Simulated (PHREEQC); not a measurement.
Consider water at 25 °C with 0.25 mol Pb(NO3)2 and 0.00046 mol NaF per kg of water. Closed to the air; pH follows from the charge balance.

All values are PHREEQC results (ion-association model, wateq4f.dat), not measurements.

Problem. Give the saturation index SI = log(IAP/K) of Litharge (PbO), PbF2 (PbF2), Pb(OH)2 (Pb(OH)2), before anything precipitates. Which could form?

Solution. Litharge -5.93; PbF2 -1.51; Pb(OH)2 -1.37. All of them are undersaturated. (pH 4.15.)
